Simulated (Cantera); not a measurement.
Input: 1 mol Si, 0.04 mol CO₂, 890 mol N₂, held at 0.00100 bar.

These are equilibrium values from Cantera (NASA tables, ideal gas, pure condensed phases), not measurements of a reactor. Candidate condensed phases: C, Si, SiC, SiO₂, Si₂N₂O, Si₃N₄; 34 gas species. N₂ is the only nitrogen source here; it is nearly inert below about 1500 K, so the nitride shown seldom forms there in practice. Mutual solubility and eutectic melting of coexisting phases are not modelled. The numbers say what is thermodynamically allowed, not how fast it happens. All values below are at 1200 K.

Base state: N₂ 1.000, CO 1.24e-5 (mole fractions); condensed: C(graphite) + Si₂N₂O(s) + Si₃N₄(s).

Question: What changes in the equilibrium state with this change: Si replaced by SiC?

Answer: 
| species | before | after |
|---|---|---|
| N₂ | 1.000 | 1.000 |
| CO | 1.24e-5 | 1.24e-5 |
| C(graphite), mol | 0.0290 | 1.03 |
| Si₂N₂O(s), mol | 0.0690 | 0.0690 |
| Si₃N₄(s), mol | 0.287 | 0.287 |
